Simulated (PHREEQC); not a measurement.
PHREEQC input (ion-association model, phreeqc.dat):

```
SOLUTION 1
  temp 25
  units mol/kgw
  pH 7 charge
  F 0.0648
  N(-3) 0.0296
  Si 0.0028
  B 0.002
  S(6) 0.16
END
```

Output (species under 1e-10 mol/kgw left out):

```
Initial solution 1.

-----------------------------Solution composition------------------------------

	Elements           Molality       Moles

	B                 2.000e-03   2.000e-03
	F                 6.480e-02   6.480e-02
	N(-3)             2.960e-02   2.960e-02
	S(6)              1.600e-01   1.600e-01
	Si                2.800e-03   2.800e-03

----------------------------Description of solution----------------------------

                                       pH  =   0.877      Charge balance
                                       pe  =   4.000
    Specific Conductance (µS/cm,  25°C)  = 54998
                        Density (g/cm³)  =   1.00757
                               Volume (L)  =   1.00993
                        Activity of water  =   0.993
                 Ionic strength (mol/kgw)  =   2.244e-01
                       Mass of water (kg)  =   1.000e+00
                 Total alkalinity (eq/kg)  =  -3.552e-01
                       Temperature (°C)  =  25.00
                  Electrical balance (eq)  =  -2.700e-12
 Percent error, 100*(Cat-|An|)/(Cat+|An|)  =  -0.00
                               Iterations  =  12
                                  Total H  = 1.114689e+02
                                  Total O  = 5.614624e+01

----------------------------Distribution of species----------------------------

                                               Log       Log       Log    mole V
   Species          Molality    Activity  Molality  Activity     Gamma  cm³/mol

   H+              1.675e-01   1.329e-01    -0.776    -0.877    -0.101      0.00
   H2O             5.551e+01   9.932e-01     1.744    -0.003     0.000     18.07
B             2.000e-03
   BF4-            1.980e-03   1.470e-03    -2.703    -2.833    -0.130     (0)
   BF3OH-          1.735e-05   1.287e-05    -4.761    -4.890    -0.130     (0)
   H3BO3           1.590e-06   1.674e-06    -5.799    -5.776     0.022     39.23
   BF2(OH)2-       5.648e-07   4.190e-07    -6.248    -6.378    -0.130     (0)
   BF(OH)3-        1.881e-10   1.396e-10    -9.726    -9.855    -0.130     (0)
F             6.480e-02
   HF              3.963e-02   4.174e-02    -1.402    -1.379     0.022     12.50
   SiF6-2          2.800e-03   8.010e-04    -2.553    -3.096    -0.544     44.24
   BF4-            1.980e-03   1.470e-03    -2.703    -2.833    -0.130     (0)
   F-              3.002e-04   2.094e-04    -3.523    -3.679    -0.156     -0.90
   HF2-            4.520e-05   3.354e-05    -4.345    -4.474    -0.130     22.48
   BF3OH-          1.735e-05   1.287e-05    -4.761    -4.890    -0.130     (0)
   BF2(OH)2-       5.648e-07   4.190e-07    -6.248    -6.378    -0.130     (0)
   BF(OH)3-        1.881e-10   1.396e-10    -9.726    -9.855    -0.130     (0)
N(-3)         2.960e-02
   NH4+            2.722e-02   1.824e-02    -1.565    -1.739    -0.174     18.26
   NH4SO4-         2.379e-03   1.765e-03    -2.624    -2.753    -0.130     38.57
S(6)          1.600e-01
   HSO4-           1.308e-01   9.706e-02    -0.883    -1.013    -0.130     40.67
   SO4-2           2.681e-02   7.513e-03    -1.572    -2.124    -0.552     16.18
   NH4SO4-         2.379e-03   1.765e-03    -2.624    -2.753    -0.130     38.57
Si            2.800e-03
   SiF6-2          2.800e-03   8.010e-04    -2.553    -3.096    -0.544     44.24
   H4SiO4          1.859e-08   1.958e-08    -7.731    -7.708     0.022     52.08

------------------------------Saturation indices-------------------------------

  Phase               SI** log IAP   log K(298 K,   1 atm)

  Chalcedony       -4.15     -7.70   -3.55  SiO2
  H2(g)            -9.80    -12.90   -3.10  H2
  H2O(g)           -1.51     -0.00    1.50  H2O
  NH3(g)          -11.90    -10.11    1.80  NH3
  O2(g)           -63.69    -66.58   -2.89  O2
  Quartz           -3.72     -7.70   -3.98  SiO2
  SiO2(a)          -4.99     -7.70   -2.71  SiO2

**For a gas, SI = log10(fugacity). Fugacity = pressure * phi / 1 atm.
  For ideal gases, phi = 1.
```

This is a speciation only: nothing precipitates in the calculation. SiF6-2 is the database's only silicon fluoride. Real BF4- forms and hydrolyses slowly; the run takes it at equilibrium. Rows of some solids may be left out of the saturation table. The pe isn't typed and stays at its default of 4, so the indices of metals, sulfur and redox gases mean little. The printed conductance leaves out ions that have no diffusion coefficient in the database.
